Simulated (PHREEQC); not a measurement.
PHREEQC input (ion-association model, wateq4f.dat):

```
SOLUTION 1
  temp 25
  units mmol/kgw
  pH 7 charge
  S(6) 46.0418
  Mn(2) 0.0418
END
```

Output (species under 1e-08 mol/kgw left out):

```
Initial solution 1.

-----------------------------Solution composition------------------------------

	Elements           Molality       Moles

	Mn(2)             4.180e-05   4.180e-05
	S(6)              4.604e-02   4.604e-02

----------------------------Description of solution----------------------------

                                       pH  =   1.305      Charge balance
                                       pe  =   4.000
                        Activity of water  =   0.998
                 Ionic strength (mol/kgw)  =   7.237e-02
                       Mass of water (kg)  =   1.000e+00
                 Total alkalinity (eq/kg)  =  -9.200e-02
                       Temperature (°C)  =  25.00
                  Electrical balance (eq)  =  -4.857e-14
 Percent error, 100*(Cat-|An|)/(Cat+|An|)  =  -0.00
                               Iterations  =   9
                                  Total H  = 1.111044e+02
                                  Total O  = 5.569038e+01

----------------------------Distribution of species----------------------------

                                               Log       Log       Log    mole V
   Species          Molality    Activity  Molality  Activity     Gamma  cm³/mol

   H+              5.913e-02   4.959e-02    -1.228    -1.305    -0.076      0.00
   H2O             5.551e+01   9.982e-01     1.744    -0.001     0.000     18.07
Mn(2)         4.180e-05
   Mn+2            2.951e-05   1.292e-05    -4.530    -4.889    -0.359     (0)
   MnSO4           1.229e-05   1.250e-05    -4.910    -4.903     0.007     (0)
S(6)          4.604e-02
   HSO4-           3.287e-02   2.622e-02    -1.483    -1.581    -0.098     (0)
   SO4-2           1.316e-02   5.440e-03    -1.881    -2.264    -0.384     (0)
   MnSO4           1.229e-05   1.250e-05    -4.910    -4.903     0.007     (0)

------------------------------Saturation indices-------------------------------

  Phase               SI** log IAP   log K(298 K,   1 atm)

  Birnessite      -35.27      8.33   43.60  MnO2
  H2(g)           -10.61    -13.76   -3.15  H2
  H2O(g)           -1.51     -0.00    1.51  H2O
  Hausmannite     -57.26      3.77   61.03  Mn3O4
  Manganite       -22.32      3.02   25.34  MnOOH
  MnSO4            -9.82     -7.15    2.67  MnSO4
  Nsutite         -34.24      8.33   42.56  MnO2
  O2(g)           -61.97    -64.86   -2.89  O2
  Pyrochroite     -17.48     -2.28   15.20  Mn(OH)2
  Pyrolusite      -33.05      8.33   41.38  MnO2

**For a gas, SI = log10(fugacity). Fugacity = pressure * phi / 1 atm.
  For ideal gases, phi = 1.
```

No solid was allowed to form. Rows of some solids may be left out of the saturation table. The pe isn't typed and stays at its default of 4, so the indices of metals, sulfur and redox gases mean little.
